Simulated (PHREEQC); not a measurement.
HCl is added in steps, without added water, to 1 kg of water holding 0.91 mol/kgw NaOH and 0.19 mol/kgw MgSO4, at 20 °C. CO2 is held at log p = -3.4 (atm). Only these solids could form: Bischofite, Bloedite, Brucite, Burkeite, Epsomite, Halite, Hexahydrite, Kieserite, Magnesite, Mirabilite, Nahcolite, Natron, Thenardite, Trona, MgCl2_4H2O.

Base run: PHREEQC, Pitzer model, pitzer.dat. Each further column changes one thing. The table gives HCO3- (mol/kgw).

```
HCl added (mol)      base  temperature from 20 to 35 °C  diluted 5-fold with water  temperature from 20 to 65 °C  no solid may form
---------------  --------  ----------------------------  -------------------------  ----------------------------  -----------------
0                   0.112                        0.0913                     0.0448                        0.0662              0.118
0.1225             0.0942                        0.0773                    0.00140                        0.0562              0.105
0.245              0.0751                        0.0619                   2.64e-10                        0.0452             0.0909
0.3675             0.0529                    (withheld)                   8.28e-11                        0.0324             0.0767
0.49               0.0213                        0.0183                   4.96e-11                    (withheld)         (withheld)
0.6125            0.00108                    (withheld)                 (withheld)                      0.000616             0.0474
0.735            0.000685                    (withheld)                   2.78e-11                      0.000391             0.0324
0.8575           0.000541                      0.000426                 (withheld)                      0.000309             0.0149
0.98             4.05e-10                      4.13e-10                   1.91e-11                      4.38e-10           4.05e-10
```

### Question
Some entries are withheld; supply them.

### Answer

- 0.3675, temperature from 20 to 35 °C: 0.0439
- 0.49, temperature from 20 to 65 °C: 0.0140
- 0.49, no solid may form: 0.0622
- 0.6125, temperature from 20 to 35 °C: 0.000849
- 0.6125, diluted 5-fold with water: 3.56e-11
- 0.735, temperature from 20 to 35 °C: 0.000540
- 0.8575, diluted 5-fold with water: 2.27e-11

In brines, pH and single-ion activities rest on the MacInnes convention. Away from 25 °C the constants follow the database's enthalpies or fits; those with neither stay at their 25 °C values. In at least one series the solution becomes supersaturated in solids that the run did not let form, among them Brucite, Magnesite.
